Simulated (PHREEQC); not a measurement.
Part of a PHREEQC output (ion-association model, phreeqc.dat) (species under 1e-09 mol/kgw left out):

```
Initial solution 1.

-----------------------------Solution composition------------------------------

	Elements           Molality       Moles

	F                 1.850e-01   1.850e-01
	Na                1.600e-01   1.600e-01
	S(6)              6.500e-04   6.500e-04
	Si                9.100e-04   9.100e-04

----------------------------Description of solution----------------------------

                                       pH  =   3.968      Charge balance
                                       pe  =   4.000
    Specific Conductance (µS/cm,  20°C)  = 11182
                        Density (g/cm³)  =   1.00539
                               Volume (L)  =   1.00191
                        Activity of water  =   0.994
                 Ionic strength (mol/kgw)  =   1.547e-01
                       Mass of water (kg)  =   1.000e+00
                 Total alkalinity (eq/kg)  =  -2.630e-02
                       Temperature (°C)  =  20.00
                  Electrical balance (eq)  =  -1.085e-15
 Percent error, 100*(Cat-|An|)/(Cat+|An|)  =  -0.00
                               Iterations  =  12
                                  Total H  = 1.110351e+02
                                  Total O  = 5.550882e+01

----------------------------Distribution of species----------------------------

                                               Log       Log       Log    mole V
   Species          Molality    Activity  Molality  Activity     Gamma  cm³/mol

   H+              1.329e-04   1.075e-04    -3.876    -3.968    -0.092      0.00
   H2O             5.551e+01   9.944e-01     1.744    -0.002     0.000     18.05
F             1.850e-01
   F-              1.426e-01   1.040e-01    -0.846    -0.983    -0.137     -1.06
   HF              1.480e-02   1.534e-02    -1.830    -1.814     0.015     12.26
   HF2-            7.723e-03   5.868e-03    -2.112    -2.232    -0.119     22.13
   NaF             6.742e-03   6.987e-03    -2.171    -2.156     0.015      7.06
   SiF6-2          9.100e-04   2.987e-04    -3.041    -3.525    -0.484     43.53
Na            1.600e-01
   Na+             1.531e-01   1.168e-01    -0.815    -0.933    -0.118     -1.27
   NaF             6.742e-03   6.987e-03    -2.171    -2.156     0.015      7.06
   NaSO4-          1.255e-04   9.580e-05    -3.901    -4.019    -0.117     17.11
S(6)          6.500e-04
   SO4-2           5.224e-04   1.690e-04    -3.282    -3.772    -0.490     15.10
   NaSO4-          1.255e-04   9.580e-05    -3.901    -4.019    -0.117     17.11
   HSO4-           2.090e-06   1.588e-06    -5.680    -5.799    -0.119     40.22
Si            9.100e-04
   SiF6-2          9.100e-04   2.987e-04    -3.041    -3.525    -0.484     43.53

------------------------------Saturation indices-------------------------------

  Phase               SI** log IAP   log K(293 K,   1 atm)

  Chalcedony       -8.53    -12.14   -3.61  SiO2
  H2(g)           -15.98    -19.06   -3.09  H2
  H2O(g)           -1.64     -0.00    1.63  H2O
  O2(g)           -53.04    -55.90   -2.85  O2
  Quartz           -8.09    -12.14   -4.06  SiO2
  SiO2(a)          -9.39    -12.14   -2.75  SiO2

**For a gas, SI = log10(fugacity). Fugacity = pressure * phi / 1 atm.
  For ideal gases, phi = 1.
```

Question: What share of the Na does its main species hold, and what mean charge does dissolved Na carry?

Answer: Na+ holds 96 % of the Na; over all its species the charge per Na is 0.96.

Precipitation was switched off in this run. SiF6-2 is the database's only silicon fluoride. Rows of some solids may be left out of the saturation table. The pe isn't typed and stays at its default of 4, so the indices of metals, sulfur and redox gases mean little. The printed conductance leaves out ions that have no diffusion coefficient in the database.
